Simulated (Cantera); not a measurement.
# Silicon carbide growth: CH3SiCl3 + H2

Feed: 1 mol CH3SiCl3, a varied amount of H2, equilibrated at 0.0220 bar.

These are equilibrium values from Cantera (NASA tables, ideal gas, pure condensed phases), not measurements of a reactor. Candidate condensed phases: C, C6H6, C7H8, C8H18, Si, SiC; 109 gas species. The feed counts by its element totals alone. The tables' values for SiCl3 are old estimates. Equilibrium is a limit: real reactors are often held back by kinetics, nucleation or transport.

Stable condensed phases:

```
T in K \ n(H2) in mol
           54   77  110  150  220  310  440  620  870 1200 1700
   2448     A    A    A    A    A    A    A    A    A    A    A
   2423     A    A    A    A    A    A    A    A    A    A    A
   2398     A    A    A    A    A    A    A    A    A    A    A
   2373     B    A    A    A    A    A    A    A    A    A    A
   2348     C    A    A    A    A    A    A    A    A    A    A
   2323     C    D    A    A    A    A    A    A    A    A    A
   2298     D    D    A    A    A    A    A    A    A    A    A
   2273     D    D    D    A    A    A    A    A    A    A    A
   2248     D    D    D    D    A    A    A    A    A    A    A
   2223     D    D    D    D    D    A    A    A    A    A    A
   2198     D    D    D    D    D    D    A    A    A    A    A
```

A: gas only; B: C; C: C + SiC; D: SiC.
